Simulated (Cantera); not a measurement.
Source: NASA polynomial tables (part measured, part estimated), evaluated in Cantera. Values are per mole of reaction as written; species without (g) are pure solids or liquids, kept so even where they would boil at 1 bar.

Between 300 and 1548 K, where is each reaction favourable under standard conditions?
- H(g) + CsOH ⇌ Cs(g) + H₂O(g)
- O₃(g) + 3 Cs(g) + 3 H(g) ⇌ 3 CsOH


- H(g) + CsOH ⇌ Cs(g) + H₂O(g): ΔG° is -12 kJ at 300 K and -122 kJ at 1548 K; it stays negative (K > 1). ΔH° is -29 kJ and ΔS° 60 J/K at 1548 K.
- O₃(g) + 3 Cs(g) + 3 H(g) ⇌ 3 CsOH: ΔG° is -2031 kJ at 300 K and -1169 kJ at 1548 K; it stays negative (K > 1). ΔH° is -2159 kJ and ΔS° -640 J/K at 1548 K.
